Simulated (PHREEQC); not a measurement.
**Brine**

Dissolve 0.355 mol LiCl, 0.1 mol MgSO4 and 0.0275 mol MgCl2 per kg of water at 25 °C. Closed to the air; pH follows from the charge balance.

Model: Pitzer model, pitzer.dat, run in PHREEQC.

Give the saturation index SI = log(IAP/K) of Epsomite (MgSO4:7H2O), Hexahydrite (MgSO4:6H2O), before anything precipitates. Which could form?

Epsomite -1.84; Hexahydrite -2.11. All of them are undersaturated.
